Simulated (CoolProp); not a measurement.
The fluid at 293.15 K and 0.42 MPa is throttled through a valve to 0.021 MPa with no heat exchange. The same conditions are run with several fluids, on thermodynamics alone (safety and materials aside).

Model: reference Helmholtz-energy equation of state of each fluid (n-pentane: Thol 2019; 1-butene: Lemmon 2005; R11: Jacobsen 1992; toluene: Lemmon 2006; propylene glycol: Eisenbach 2021), in CoolProp.

| fluid | temperature change (K) | final phase | final density (kg/m³) |
|---|---|---|---|
| n-pentane | -23.3 | two-phase, vapour fraction 0.136 | 5.01 |
| 1-butene | -60.7 | two-phase, vapour fraction 0.310 | 1.99 |
| R11 | -34.2 | two-phase, vapour fraction 0.152 | 8.87 |
| toluene | +0.2 | liquid | 867 |
| propylene glycol | +0.1 | liquid | 1040 |
